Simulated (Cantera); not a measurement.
Cantera run:

```python
import numpy as np
import cantera as ct

gas_names = """
    H H2O
""".split()
cond_names = """
    NbO2(I) NbO2(II) NbO2(III) NbO2(L) NbO(s) NbO(L)
""".split()


# ... load() reads the species with a 1 bar reference pressure and builds the phases ...
species = {s.name: s for s in load("nasa_gas.yaml", gas_names) + load("nasa_condensed.yaml", cond_names)}
# Each term lists the table entries of one substance; the one whose range holds T is used.
reactions = {
    'NbO2 + 2 H(g) = NbO + H2O(g)':
        [(-1, ['NbO2(I)', 'NbO2(II)', 'NbO2(III)', 'NbO2(L)']), (-2, ['H']), (1, ['NbO(s)', 'NbO(L)']), (1, ['H2O'])],
}


def pick(names, T):
    return next(species[n] for n in names if species[n].thermo.min_temp <= T <= species[n].thermo.max_temp)


results = []
for label, terms in reactions.items():
    print(label)
    print("     T/K   dH/kJ  dS/(J/K)   dG/kJ   log10 K")
    for T in [300, 1848, 1898, 1948, 1998, 2048]:
        used = [(nu, pick(names, T)) for nu, names in terms]
        dH = sum(nu * s.thermo.h(T) for nu, s in used) / 1e6
        dS = sum(nu * s.thermo.s(T) for nu, s in used) / 1e3
        dG = dH - T * dS / 1e3
        logK = -dG * 1e6 / (ct.gas_constant * T * np.log(10))
        results.append((label, T, dH, dS, dG, logK, [s.name for _, s in used]))
        print(f"{T:8g} {dH:8.1f} {dS:8.1f} {dG:8.1f} {logK:8.2f}")
```

Result:

```
NbO2 + 2 H(g) = NbO + H2O(g)
     T/K   dH/kJ  dS/(J/K)   dG/kJ   log10 K
     300   -302.6    -49.2   -287.8    50.11
    1848   -348.5   -104.1   -156.2     4.41
    1898   -349.2   -104.5   -150.9     4.15
    1948   -349.9   -104.8   -145.7     3.91
    1998   -350.5   -105.1   -140.5     3.67
    2048   -351.1   -105.4   -135.2     3.45
```

Standard-state values (1 bar) from the NASA 1993 polynomials, evaluated with Cantera. NbO: taken at fixed stoichiometry. Condensed species are held in their standard states even where they would react or evaporate.
